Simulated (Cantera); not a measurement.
Charge: 1 mol SiO2, 2.7 mol CH4, 9.5 mol N2, 0.32 mol C, held at 1330 Pa.

These are equilibrium values from Cantera (NASA tables, ideal gas, pure condensed phases), not measurements of a reactor. Candidate condensed phases: C, C6H6, C7H8, C8H18, H2O, Si, SiC, SiO2, Si2N2O, Si3N4; 151 gas species. N2 is the only nitrogen source here; it is nearly inert below about 1500 K, so the nitride shown seldom forms there in practice. Mutual solubility and eutectic melting of coexisting phases are not modelled. The tables hold silica as quartz up to 1696 K and as liquid above; real silica turns to tridymite and cristobalite and melts near 1996 K. Equilibrium is a limit: real reactors are often held back by kinetics, nucleation or transport.

log p: log10 of the partial pressure in bar; n: condensed amount in mol.

```tsv
T (°C)	log p N2	log p H2	log p CO	log p HCN	log p H	n C(graphite)	n SiO2(β-quartz)	n Si2N2O(s)	n SiC(s)
777	-2.08	-2.32	-3.67	-7.15	-9.25	2.78	0.840	0.0801	0
877	-2.12	-2.34	-2.92	-6.61	-8.30	1.59	0.0454	0.477	0
977	-2.12	-2.34	-2.90	[?]	[?]	1.52	0	0.500	0
1077	-2.12	-2.34	-2.90	-5.72	-6.79	1.52	0	0.500	0
1177	-2.12	-2.34	-2.90	[?]	[?]	1.51	0	0.500	0
1277	-2.13	-2.37	-2.80	-5.08	-5.69	0.0185	0	0	0.995
1377	-2.13	-2.37	-2.80	-4.81	-5.23	0.0130	0	0	0.993
1477	-2.13	-2.37	-2.80	-4.57	-4.82	0.00260	0	0	0.990
1577	-2.13	-2.38	-2.81	-4.42	-4.46	0	0	0	0.983
```

What belongs in the gaps?


- 977, log p HCN: -6.13
- 977, log p H: -7.49
- 1177, log p HCN: -5.37
- 1177, log p H: -6.20
